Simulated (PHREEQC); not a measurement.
Brackish or sea water: speciation

Model water analysis in mmol/kgw, 61 °C, pH 6.8: Na 151; K 4.15; Ca 2.8; Mg 16; Cl 192; S(6) 3.7; Alkalinity (meq/kgw) 0.0052; Ba 0.02.

Cl is adjusted to close the charge balance.
Valence states are taken as typed.

Computed with PHREEQC (Pitzer model, pitzer.dat).

* **ionic strength**: 0.215 mol/kgw
* **activity of water**: 0.994
* **specific conductance**: 35900 µS/cm
* **density**: 0.990 g/cm³
* **osmotic coefficient**: 0.906

```tsv
species	molality	activity	log γ
Cl-	0.185	0.130	-0.154
Na+	0.151	0.111	-0.135
Mg+2	0.0160	0.00449	-0.551
K+	0.00415	0.00296	-0.146
SO4-2	0.00370	0.000639	-0.763
Ca+2	0.00280	0.000729	-0.584
Ba+2	2.00e-5	5.07e-6	-0.596
HCO3-	3.63e-6	2.63e-6	-0.140
OH-	9.81e-7	6.39e-7	-0.186
```

This is a speciation only: nothing precipitates in the calculation. The solution is supersaturated, for example in Barite, so a real one may precipitate; this is no full list. Complexes and solids missing from the database can't appear. Constants without temperature data keep their 25 °C values here.
